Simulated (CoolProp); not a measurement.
A single-stage vapour-compression cycle with the fluid: evaporating at 242.15 K (dew point), condensing at 312.15 K (bubble point), superheat 10 K, subcooling 5 K, compressor efficiency 0.85, no pressure losses. The same conditions are run with several fluids, on thermodynamics alone (safety and materials aside).

The numbers come from the reference Helmholtz-energy equation of state of each fluid (R134a: Tillner-Roth 1994; R115: Lemmon 2016; n-perfluorobutane: Gao 2022; R1234ze(E): Thol 2016; hydrogen sulfide: Lemmon 2006; propylene: Lemmon 2013) in CoolProp.

```
fluid              cooling COP  pressure ratio  discharge temperature (K)  refrigerating effect (kJ/kg)  volumetric capacity (kJ/m³)
-----------------  -----------  --------------  -------------------------  ----------------------------  ---------------------------
R134a                     2.16            12.3                      343.2                           140                          565
R115                      1.83            8.89                      317.9                          61.7                          688
n-perfluorobutane         1.56            15.4                      312.2                          42.4                          130
R1234ze(E)                2.14            12.8                      330.7                           124                          402
hydrogen sulfide          2.13            7.63                      440.8                           382                         2400
propylene                 2.14            7.91                      351.4                           273                         1180
```

The compression ends wet for: n-perfluorobutane.
